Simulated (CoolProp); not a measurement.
The fluid at 293.17 K and 2.26 MPa (liquid) is heated at constant pressure to 451.6 K. The same conditions are run with several fluids, on thermodynamics alone (safety and materials aside).

Values from CoolProp's reference Helmholtz-energy equation of state of each fluid (c-C4F8 (RC318): Platzer 1990; propyne: Polt 1992; dodecamethylcyclohexasiloxane (D6): Colonna 2008; n-dodecane: Lemmon 2004; R11: Jacobsen 1992). The equations of Platzer and Polt are older, rougher fits.

Rank c-C4F8 (RC318), propyne, dodecamethylcyclohexasiloxane (D6), n-dodecane, R11 by heat (kJ/kg), highest first.

propyne (736), n-dodecane (394), dodecamethylcyclohexasiloxane (D6) (272), R11 (260), c-C4F8 (RC318) (238)

```
fluid                               final phase  final density (kg/m³)
----------------------------------  -----------  ---------------------
c-C4F8 (RC318)                              gas                    145
propyne                                     gas                   26.8
dodecamethylcyclohexasiloxane (D6)       liquid                    806
n-dodecane                               liquid                    632
R11                                         gas                    109
```
